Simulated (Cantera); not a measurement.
Source: NASA polynomial tables (part measured, part estimated), evaluated in Cantera. Values are per mole of reaction as written; species without (g) are pure solids or liquids, kept so even where they would boil at 1 bar.

3 NO₂(g) + 7 Cr₂N = 10 CrN + 2 Cr₂O₃

```json
[
 {"T (K)": "300", "ΔH° (kJ)": "-2666.6", "ΔS° (J/K)": "-642.1", "ΔG° (kJ)": "-2474.0", "log10 K": "430.75"},
 {"T (K)": "750", "ΔH° (kJ)": "-2636.5", "ΔS° (J/K)": "-571.7", "ΔG° (kJ)": "-2207.7", "log10 K": "153.75"},
 {"T (K)": "900", "ΔH° (kJ)": "-2633.8", "ΔS° (J/K)": "-568.4", "ΔG° (kJ)": "-2122.2", "log10 K": "123.17"},
 {"T (K)": "1050", "ΔH° (kJ)": "[?]", "ΔS° (J/K)": "[?]", "ΔG° (kJ)": "[?]", "log10 K": "[?]"},
 {"T (K)": "1200", "ΔH° (kJ)": "-2638.2", "ΔS° (J/K)": "-572.3", "ΔG° (kJ)": "-1951.4", "log10 K": "84.94"},
 {"T (K)": "1350", "ΔH° (kJ)": "[?]", "ΔS° (J/K)": "[?]", "ΔG° (kJ)": "[?]", "log10 K": "[?]"},
 {"T (K)": "1500", "ΔH° (kJ)": "-2653.7", "ΔS° (J/K)": "-583.8", "ΔG° (kJ)": "-1778.1", "log10 K": "61.92"},
 {"T (K)": "1650", "ΔH° (kJ)": "-2665.5", "ΔS° (J/K)": "-591.2", "ΔG° (kJ)": "-1690.0", "log10 K": "53.50"},
 {"T (K)": "1800", "ΔH° (kJ)": "[?]", "ΔS° (J/K)": "[?]", "ΔG° (kJ)": "[?]", "log10 K": "[?]"}
]
```

Problem. Fill in the missing entries.

Solution. 
- 1050, ΔH° (kJ): -2634.6
- 1050, ΔS° (J/K): -569.2
- 1050, ΔG° (kJ): -2037.0
- 1050, log10 K: 101.33
- 1350, ΔH° (kJ): -2644.6
- 1350, ΔS° (J/K): -577.4
- 1350, ΔG° (kJ): -1865.2
- 1350, log10 K: 72.17
- 1800, ΔH° (kJ): -2679.8
- 1800, ΔS° (J/K): -599.5
- 1800, ΔG° (kJ): -1600.7
- 1800, log10 K: 46.45
